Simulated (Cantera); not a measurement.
# Adiabatic ignition

An adiabatic, constant-pressure homogeneous reactor starts with C₂H₄ : O₂ : N₂ = 1 : 3.66 : 13.8 (molar parts), at 1548 K and 5.00 bar.

Computed with Cantera and GRI-Mech 3.0 (53 species, 325 reactions). GRI-Mech 3.0 was tuned for natural gas; its chemistry of ethylene as a main component is partial and can be far from experiment.

| t (s) | T (K) | x C₂H₄ | x O₂ | x CH₃ | x NO₂ | x C₂H |
|---|---|---|---|---|---|---|
| 9.00e-6 | 2434 | <1e-12 | 0.0624 | 4.65e-9 | 2.66e-8 | 7.93e-12 |
| 2.52e-5 | 2803 | <1e-12 | 0.0487 | <1e-12 | 4.87e-7 | <1e-12 |
| 7.08e-5 | 2887 | <1e-12 | 0.0454 | <1e-12 | 1.96e-6 | <1e-12 |
| 0.000199 | 2881 | <1e-12 | 0.0431 | <1e-12 | 5.16e-6 | <1e-12 |
| 0.000557 | 2873 | <1e-12 | 0.0403 | <1e-12 | 9.03e-6 | <1e-12 |
| 0.00156 | 2870 | <1e-12 | 0.0393 | <1e-12 | 1.03e-5 | <1e-12 |
| 0.00439 | 2870 | <1e-12 | 0.0393 | <1e-12 | 1.03e-5 | <1e-12 |
| 0.0123 | 2870 | <1e-12 | 0.0393 | <1e-12 | 1.03e-5 | <1e-12 |
| 0.0345 | 2870 | <1e-12 | 0.0393 | <1e-12 | 1.03e-5 | <1e-12 |
| 0.0969 | 2870 | <1e-12 | 0.0393 | <1e-12 | 1.03e-5 | <1e-12 |
| 0.272 | 2870 | <1e-12 | 0.0393 | <1e-12 | 1.03e-5 | <1e-12 |
| 0.762 | 2870 | <1e-12 | 0.0393 | <1e-12 | 1.03e-5 | <1e-12 |
| 2.14 | 2870 | <1e-12 | 0.0393 | <1e-12 | 1.03e-5 | <1e-12 |
| 6.00 | 2870 | <1e-12 | 0.0393 | <1e-12 | 1.03e-5 | <1e-12 |
x: mole fraction; the columns are a selection and need not sum to one.

```yaml
time_of_steepest_temperature_rise: 7.56 µs
temperature at 6.00 s: 2870 K
equilibrium_temperature: 2870 K
x(C₂H₄) at 6.00 s: <1e-12 (gas-phase equilibrium <1e-12)
x(O₂) at 6.00 s: 0.0393 (gas-phase equilibrium 0.0393)
x(CH₃) at 6.00 s: <1e-12 (gas-phase equilibrium <1e-12)
```
